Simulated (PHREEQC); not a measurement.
## Ultrapure water in contact with air or piping

A made-up water analysis in mg/L, 25 °C, pH 5.73, pe 11.2:

```tsv
constituent	mg/L
Na	0.0963
K	0.0274
Ca	0.217
Mg	0.018
Cl	0.207
S(6) as SO4	0.176
Alkalinity as HCO3	0.46
Si as SiO2	0.00831
B	0.0038
F	0.00227
```

Valence states are taken as typed.

Model: ion-association model, phreeqc.dat, run in PHREEQC.

Q: Give the saturation index SI = log(IAP/K) of SiO2(a) (SiO2), Quartz (SiO2), before anything precipitates. Which could form?

A: SiO2(a) -4.15; Quartz -2.88. All of them are undersaturated. (pH 5.73.)

SiF6-2 is the database's only silicon fluoride. Real BF4- forms and hydrolyses slowly; the run takes it at equilibrium.

A positive SI says that a solid can form, not how fast.
